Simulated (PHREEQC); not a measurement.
PHREEQC input (ion-association model, wateq4f.dat):

```
SOLUTION_SPECIES
  PO4-3 + 3H+ = H3PO4  # constants of phreeqc.dat
    -log_k 21.721
    -delta_h -10.1 kJ
SOLUTION 1
  temp 25
  units mmol/kgw
  pH 7 charge
  P 32
  K 32
  Na 4.4
END
```

Output (species under 1e-08 mol/kgw left out):

```
Initial solution 1.

-----------------------------Solution composition------------------------------

	Elements           Molality       Moles

	K                 3.200e-02   3.200e-02
	Na                4.400e-03   4.400e-03
	P                 3.200e-02   3.200e-02

----------------------------Description of solution----------------------------

                                       pH  =   6.162      Charge balance
                                       pe  =   4.000
                        Activity of water  =   0.999
                 Ionic strength (mol/kgw)  =   4.051e-02
                       Mass of water (kg)  =   1.000e+00
                 Total alkalinity (eq/kg)  =   4.400e-03
                       Temperature (°C)  =  25.00
                  Electrical balance (eq)  =   2.649e-17
 Percent error, 100*(Cat-|An|)/(Cat+|An|)  =   0.00
                               Iterations  =   8
                                  Total H  = 1.110720e+02
                                  Total O  = 5.563422e+01

----------------------------Distribution of species----------------------------

                                               Log       Log       Log    mole V
   Species          Molality    Activity  Molality  Activity     Gamma  cm³/mol

   H+              7.980e-07   6.881e-07    -6.098    -6.162    -0.064      0.00
   OH-             1.761e-08   1.453e-08    -7.754    -7.838    -0.083     (0)
   H2O             5.551e+01   9.988e-01     1.744    -0.001     0.000     18.07
K             3.200e-02
   K+              3.187e-02   2.634e-02    -1.497    -1.579    -0.083     (0)
   KHPO4-          1.279e-04   1.074e-04    -3.893    -3.969    -0.076     (0)
Na            4.400e-03
   Na+             4.382e-03   3.661e-03    -2.358    -2.436    -0.078     (0)
   NaHPO4-         1.777e-05   1.493e-05    -4.750    -4.826    -0.076     (0)
P             3.200e-02
   H2PO4-          2.759e-02   2.318e-02    -1.559    -1.635    -0.076     (0)
   HPO4-2          4.257e-03   2.092e-03    -2.371    -2.679    -0.309     (0)
   KHPO4-          1.279e-04   1.074e-04    -3.893    -3.969    -0.076     (0)
   NaHPO4-         1.777e-05   1.493e-05    -4.750    -4.826    -0.076     (0)
   H3PO4           2.327e-06   2.349e-06    -5.633    -5.629     0.004     (0)

------------------------------Saturation indices-------------------------------

  Phase               SI** log IAP   log K(298 K,   1 atm)

  H2(g)           -20.32    -23.47   -3.15  H2
  H2O(g)           -1.51     -0.00    1.51  H2O
  O2(g)           -42.54    -45.43   -2.89  O2

**For a gas, SI = log10(fugacity). Fugacity = pressure * phi / 1 atm.
  For ideal gases, phi = 1.
```

This is a speciation only: nothing precipitates in the calculation. H3PO4, which wateq4f.dat lacks, is added to it with the constant of phreeqc.dat. Rows of some solids may be left out of the saturation table. The pe isn't typed and stays at its default of 4, so the indices of metals, sulfur and redox gases mean little.
